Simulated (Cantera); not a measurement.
Dilute partial oxidation

A perfectly stirred reactor is fed with C₂H₄ : O₂ : N₂ = 0.009 : 0.022 : 1 (molar parts), at 1950 Torr; it is held at 1248 K, and followed from long to short residence time.

Computed with Cantera and GRI-Mech 3.0 (53 species, 325 reactions). GRI-Mech 3.0 was tuned for natural gas; its chemistry of ethylene as a main component is partial and can be far from experiment. The temperature is held fixed by assumption; the heat of reaction is taken as removed at once.

```json
[
 {"τ (s)": "15", "x C₂H₄": "5.43e-5", "x O₂": "0.000162", "x C₂H₆": "1.73e-6", "x CO₂": "0.0116", "x H": "8.07e-7", "x C₂H": "2.15e-11", "x CO": "0.00501"},
 {"τ (s)": "4.2", "x C₂H₄": "7.81e-5", "x O₂": "0.000280", "x C₂H₆": "2.51e-6", "x CO₂": "0.0111", "x H": "1.60e-6", "x C₂H": "4.07e-11", "x CO": "0.00551"},
 {"τ (s)": "1.2", "x C₂H₄": "0.000113", "x O₂": "0.000492", "x C₂H₆": "3.75e-6", "x CO₂": "0.0105", "x H": "3.06e-6", "x C₂H": "7.35e-11", "x CO": "0.00612"},
 {"τ (s)": "0.32", "x C₂H₄": "0.000166", "x O₂": "0.000922", "x C₂H₆": "5.90e-6", "x CO₂": "0.00962", "x H": "5.81e-6", "x C₂H": "1.31e-10", "x CO": "0.00694"},
 {"τ (s)": "0.089", "x C₂H₄": "0.000246", "x O₂": "0.00173", "x C₂H₆": "9.22e-6", "x CO₂": "0.00835", "x H": "1.03e-5", "x C₂H": "2.24e-10", "x CO": "0.00800"},
 {"τ (s)": "0.025", "x C₂H₄": "0.000409", "x O₂": "0.00322", "x C₂H₆": "1.54e-5", "x CO₂": "0.00650", "x H": "1.67e-5", "x C₂H": "3.99e-10", "x CO": "0.00935"},
 {"τ (s)": "0.0069", "x C₂H₄": "0.000835", "x O₂": "0.00585", "x C₂H₆": "2.97e-5", "x CO₂": "0.00411", "x H": "2.37e-5", "x C₂H": "7.93e-10", "x CO": "0.0105"},
 {"τ (s)": "0.0019", "x C₂H₄": "0.00177", "x O₂": "0.00933", "x C₂H₆": "5.10e-5", "x CO₂": "0.00214", "x H": "3.13e-5", "x C₂H": "1.73e-9", "x CO": "0.00993"},
 {"τ (s)": "0.00053", "x C₂H₄": "0.00324", "x O₂": "0.0130", "x C₂H₆": "6.24e-5", "x CO₂": "0.000984", "x H": "4.13e-5", "x C₂H": "3.42e-9", "x CO": "0.00761"},
 {"τ (s)": "0.00015", "x C₂H₄": "0.00511", "x O₂": "0.0165", "x C₂H₆": "5.50e-5", "x CO₂": "0.000366", "x H": "5.22e-5", "x C₂H": "4.64e-9", "x CO": "0.00442"}
]
```
x: mole fraction; the columns are a selection and need not sum to one.
